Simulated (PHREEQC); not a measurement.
Part of a PHREEQC output (ion-association model, phreeqc.dat) (species under 1e-09 mol/kgw left out):

```
Initial solution 1.

-----------------------------Solution composition------------------------------

	Elements           Molality       Moles

	Cl                3.070e-01   3.070e-01
	Cu(2)             9.500e-03   9.500e-03
	N(5)              1.900e-02   1.900e-02
	Na                2.600e-01   2.600e-01

----------------------------Description of solution----------------------------

                                       pH  =   1.440      Charge balance
                                       pe  =   4.000
    Specific Conductance (µS/cm,  47°C)  = 62356
                        Density (g/cm³)  =   1.00173
                               Volume (L)  =   1.01693
                        Activity of water  =   0.989
                 Ionic strength (mol/kgw)  =   3.277e-01
                       Mass of water (kg)  =   1.000e+00
                 Total alkalinity (eq/kg)  =  -4.700e-02
                       Temperature (°C)  =  47.00
                  Electrical balance (eq)  =   6.175e-11
 Percent error, 100*(Cat-|An|)/(Cat+|An|)  =   0.00
                               Iterations  =   8
                                  Total H  = 1.110594e+02
                                  Total O  = 5.556322e+01

----------------------------Distribution of species----------------------------

                                               Log       Log       Log    mole V
   Species          Molality    Activity  Molality  Activity     Gamma  cm³/mol

   H+              4.700e-02   3.630e-02    -1.328    -1.440    -0.112      0.00
   H2O             5.551e+01   9.891e-01     1.744    -0.005     0.000     18.21
Cl            3.070e-01
   Cl-             3.030e-01   2.028e-01    -0.519    -0.693    -0.174     18.85
   CuCl+           3.448e-03   2.316e-03    -2.462    -2.635    -0.173     -2.76
   CuCl2           2.919e-04   3.148e-04    -3.535    -3.502     0.033     50.38
   CuCl3-          4.846e-07   3.256e-07    -6.315    -6.487    -0.173     (0)
   CuCl4-2         2.235e-09   5.317e-10    -8.651    -9.274    -0.624     (0)
Cu(2)         9.500e-03
   Cu+2            5.760e-03   1.556e-03    -2.240    -2.808    -0.568    -25.80
   CuCl+           3.448e-03   2.316e-03    -2.462    -2.635    -0.173     -2.76
   CuCl2           2.919e-04   3.148e-04    -3.535    -3.502     0.033     50.38
   CuCl3-          4.846e-07   3.256e-07    -6.315    -6.487    -0.173     (0)
   CuCl4-2         2.235e-09   5.317e-10    -8.651    -9.274    -0.624     (0)
N(5)          1.900e-02
   NO3-            1.900e-02   1.216e-02    -1.721    -1.915    -0.194     31.59
Na            2.600e-01
   Na+             2.600e-01   1.864e-01    -0.585    -0.729    -0.144      0.02

------------------------------Saturation indices-------------------------------

  Phase               SI** log IAP   log K(320 K,   1 atm)

  H2(g)           -10.98    -14.12   -3.13  H2
  H2O(g)           -0.99     -0.00    0.98  H2O
  Halite           -3.01     -1.42    1.59  NaCl
  O2(g)           -54.52    -57.54   -3.02  O2

**For a gas, SI = log10(fugacity). Fugacity = pressure * phi / 1 atm.
  For ideal gases, phi = 1.
```

Q: What share of the Cu does its main species hold, and what mean charge does dissolved Cu carry?

A: Cu+2 holds 61 % of the Cu; over all its species the charge per Cu is 1.58.

No solid was allowed to form. Complexes and solids missing from the database can't appear. Away from 25 °C the constants follow the database's enthalpies or fits; those with neither stay at their 25 °C values. Rows of some solids may be left out of the saturation table. The pe isn't typed and stays at its default of 4, so the indices of metals, sulfur and redox gases mean little. Solids whose constants lack an enthalpy keep their 25 °C log K in the table.
